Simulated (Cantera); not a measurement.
A Cantera script and its output.

```python
import numpy as np
import cantera as ct

gas = ct.Solution("gri30.yaml")
gas.TPX = 350, 42000, {'C2H4': 1, 'O2': 5.26, 'N2': 19.8}
inlet = ct.Reservoir(gas, clone=True)
gas.equilibrate("HP")  # start burning
reactor = ct.IdealGasConstPressureReactor(gas, energy="on", clone=False)
exhaust = ct.Reservoir(gas, clone=True)
tau = [0.032, 0.019, 0.011, 0.0066, 0.0039, 0.0023, 0.0014, 0.0008, 0.00047, 0.00028, 0.00017, 9.8e-05][0]
for a, b in ((inlet, reactor), (reactor, exhaust)):
    ct.MassFlowController(a, b, mdot=lambda t: reactor.mass / tau)
net = ct.ReactorNet([reactor])
show = ['C2H4', 'O2', 'O', 'C2H6', 'C2H2', 'HCO']

rows = []
print(f"{'tau/s':>10s}{'T/K':>9s}" + "".join(f"{s:>11s}" for s in show))
for tau in [0.032, 0.019, 0.011, 0.0066, 0.0039, 0.0023, 0.0014, 0.0008, 0.00047, 0.00028, 0.00017, 9.8e-05]:
    net.initial_time = 0.0
    net.advance(30 * tau)
    before = gas.X
    net.advance(40 * tau)
    drift = np.max(np.abs(gas.X - before) / (gas.X + 1e-9))
    rows.append([gas.T, *gas[show].X, drift])
    print(f"{tau:10.3e}{gas.T:9.1f}" + "".join(f"{x:11.3e}" for x in gas[show].X))
```

Output:

```
     tau/s      T/K       C2H4         O2          O       C2H6       C2H2        HCO
 3.200e-02   1744.4  1.047e-05  8.674e-02  1.444e-03  8.394e-12  1.641e-06  1.278e-07
 1.900e-02   1729.9  1.407e-05  8.693e-02  1.926e-03  1.506e-11  1.896e-06  2.236e-07
 1.100e-02   1710.7  1.940e-05  8.722e-02  2.554e-03  2.876e-11  2.243e-06  3.994e-07
 6.600e-03   1688.4  2.667e-05  8.763e-02  3.251e-03  5.525e-11  2.686e-06  6.813e-07
 3.900e-03   1660.7  3.793e-05  8.823e-02  4.051e-03  1.158e-10  3.338e-06  1.170e-06
 2.300e-03   1627.7  5.588e-05  8.913e-02  4.873e-03  2.662e-10  4.336e-06  1.995e-06
 1.400e-03   1591.4  8.392e-05  9.041e-02  5.549e-03  6.471e-10  5.845e-06  3.276e-06
 8.000e-04   1543.3  1.427e-04  9.274e-02  5.965e-03  2.098e-09  8.922e-06  5.728e-06
 4.700e-04   1487.8  2.669e-04  9.652e-02  5.633e-03  8.598e-09  1.535e-05  9.857e-06
 2.800e-04   1413.9  6.480e-04  1.034e-01  3.945e-03  6.812e-08  3.584e-05  1.723e-05
 1.700e-04    350.0  3.837e-02  2.018e-01  9.021e-30  2.479e-19  1.040e-18  5.717e-31
 9.800e-05    350.0  3.837e-02  2.018e-01  7.700e-33  3.798e-22  1.593e-21  4.762e-34
```

Computed with Cantera and GRI-Mech 3.0 (53 species, 325 reactions). GRI-Mech 3.0 was tuned for natural gas; its chemistry of ethylene as a main component is partial and can be far from experiment.
